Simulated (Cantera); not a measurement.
A Cantera script and what it prints.

```python
import numpy as np
import cantera as ct

gas_names = """
    O2 CO
""".split()
cond_names = """
    C(gr) V(cr) V(L) V2O3(s) V2O3(L) Nb(cr) Nb(L) NbO(s) NbO(L)
""".split()


# ... load() reads the species with a 1 bar reference pressure and builds the phases ...
species = {s.name: s for s in load("nasa_gas.yaml", gas_names) + load("nasa_condensed.yaml", cond_names)}
# Each term lists the table entries of one substance; the one whose range holds T is used.
reactions = {
    '2 C + O2(g) = 2 CO(g)':
        [(-2, ['C(gr)']), (-1, ['O2']), (2, ['CO'])],
    '1.333 V + O2(g) = 0.6667 V2O3':
        [(-1.3333333333333333, ['V(cr)', 'V(L)']), (-1, ['O2']), (0.6666666666666666, ['V2O3(s)', 'V2O3(L)'])],
    '2 Nb + O2(g) = 2 NbO':
        [(-2, ['Nb(cr)', 'Nb(L)']), (-1, ['O2']), (2, ['NbO(s)', 'NbO(L)'])],
}


def pick(names, T):
    return next(species[n] for n in names if species[n].thermo.min_temp <= T <= species[n].thermo.max_temp)


results = []
for label, terms in reactions.items():
    print(label)
    print("     T/K   dH/kJ  dS/(J/K)   dG/kJ   log10 K")
    for T in [300, 450, 550, 650, 750, 850, 950, 1050, 1150, 1250, 1350]:
        used = [(nu, pick(names, T)) for nu, names in terms]
        dH = sum(nu * s.thermo.h(T) for nu, s in used) / 1e6
        dS = sum(nu * s.thermo.s(T) for nu, s in used) / 1e3
        dG = dH - T * dS / 1e3
        logK = -dG * 1e6 / (ct.gas_constant * T * np.log(10))
        results.append((label, T, dH, dS, dG, logK, [s.name for _, s in used]))
        print(f"{T:8g} {dH:8.1f} {dS:8.1f} {dG:8.1f} {logK:8.2f}")
```

Output:

```
2 C + O2(g) = 2 CO(g)
     T/K   dH/kJ  dS/(J/K)   dG/kJ   log10 K
     300   -221.0    178.8   -274.7    47.82
     450   -220.0    181.6   -301.8    35.03
     550   -220.1    181.5   -319.9    30.38
     650   -220.6    180.7   -338.0    27.16
     750   -221.4    179.6   -356.1    24.80
     850   -222.3    178.4   -373.9    22.98
     950   -223.4    177.2   -391.7    21.54
    1050   -224.6    176.0   -409.4    20.37
    1150   -225.8    174.9   -426.9    19.39
    1250   -227.1    173.8   -444.4    18.57
    1350   -228.4    172.8   -461.7    17.86
1.333 V + O2(g) = 0.6667 V2O3
     T/K   dH/kJ  dS/(J/K)   dG/kJ   log10 K
     300   -812.5   -178.2   -759.0   132.16
     450   -810.8   -173.6   -732.6    85.04
     550   -809.2   -170.6   -715.4    67.94
     650   -807.6   -167.8   -698.5    56.13
     750   -805.9   -165.4   -681.9    47.49
     850   -804.3   -163.4   -665.4    40.89
     950   -802.6   -161.5   -649.2    35.69
    1050   -800.9   -159.8   -633.1    31.50
    1150   -799.2   -158.3   -617.2    28.03
    1250   -797.4   -156.8   -601.5    25.13
    1350   -795.6   -155.4   -585.9    22.67
2 Nb + O2(g) = 2 NbO
     T/K   dH/kJ  dS/(J/K)   dG/kJ   log10 K
     300   -839.3   -186.0   -783.5   136.42
     450   -838.4   -183.6   -755.8    87.73
     550   -837.5   -181.8   -737.5    70.04
     650   -836.5   -180.2   -719.4    57.81
     750   -835.5   -178.7   -701.5    48.85
     850   -834.4   -177.3   -683.7    42.01
     950   -833.3   -176.1   -666.0    36.62
    1050   -832.1   -174.9   -648.5    32.26
    1150   -830.8   -173.7   -631.0    28.66
    1250   -829.4   -172.6   -613.7    25.65
    1350   -828.0   -171.5   -596.5    23.08
```

Source: NASA polynomial tables (part measured, part estimated), evaluated in Cantera. NbO: taken at fixed stoichiometry. Condensed species are held in their standard states even where they would react or evaporate.
